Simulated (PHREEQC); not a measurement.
A made-up water analysis in mg/kgw, 75 °C, pH 7.31:

```
constituent         mg/kgw
------------------  ------
Na                    2380
K                      676
Ca                     278
Mg                     117
Cl                    4680
S(6) as SO4            593
Alkalinity as HCO3    14.2
Si as SiO2           0.964
Ba                    2.75
```

Valence states are taken as typed.

Equilibrium calculation in PHREEQC: Pitzer model, pitzer.dat.

Question: The ionic strength comes out as 0.162 mol/kgw. What activity coefficients do Na+, OH-, Cl-, Ba+2, Ca+2 get?

Answer: Na+ 0.74, OH- 0.68, Cl- 0.72, Ba+2 0.26, Ca+2 0.25. Single-ion values are on the MacInnes scale.

No solid was allowed to form. Examples of supersaturated solids here: Barite. Others may be too. Complexes and solids missing from the database can't appear. At this temperature some constants are extrapolated from 25 °C, and those without enthalpy data are left unchanged.
